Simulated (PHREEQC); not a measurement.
# Nickel, zinc or cadmium bath: an equilibrium model

Solution (25 °C): 0.01 mol/kgw ZnCl2, 0.0027 mol/kgw NaCl and 0.1 mol/kgw FeSO4. Closed to the air; pH follows from the charge balance.

Equilibrium calculation in PHREEQC: ion-association model, phreeqc.dat.

Each row changes one thing in this solution. No solid was allowed to form.

```csv
case,pH,ionic strength (mol/kgw),Fe+2 (mol/kgw),SO4-2 (mol/kgw),FeSO4 (mol/kgw),Na+ (mol/kgw),SI of Melanterite (FeSO4:7H2O),SI of Halite (NaCl)
as made,5.77,0.242,0.0577,0.0511,0.0418,0.00252,-1.41,-6.11
diluted 2-fold with water,5.81,0.130,0.0309,0.0281,0.0190,0.00129,-1.75,-6.65
ZnCl2 replaced by SrCl2 at the same molality,5.83,0.243,0.0570,0.0528,0.0425,0.00252,-1.40,-6.11
0.003 mol/kgw Al2(SO4)3 added,4.57,0.251,0.0576,0.0527,0.0419,0.00252,-1.40,-6.11
diluted 10-fold with water,[?],0.0316,0.00739,0.00706,0.00260,0.000265,-2.62,-7.94
diluted 100-fold with water,[?],0.00394,0.000913,0.000902,8.62e-5,2.69e-5,[?],-9.84
temperature from 25 to 70 °C,5.32,0.200,0.0468,[?],0.0527,0.00252,-2.02,-6.16
```

Q: Fill in the missing entries.

A: 
- diluted 10-fold with water, pH: 5.95
- diluted 100-fold with water, pH: 6.27
- diluted 100-fold with water, SI of Melanterite (FeSO4:7H2O): -4.10
- temperature from 25 to 70 °C, SO4-2 (mol/kgw): 0.0410

Species that the database lacks are ignored. Some of these states are supersaturated (in Celestite, Gibbsite (slow to form), for instance). Constants without temperature data keep their 25 °C values here.
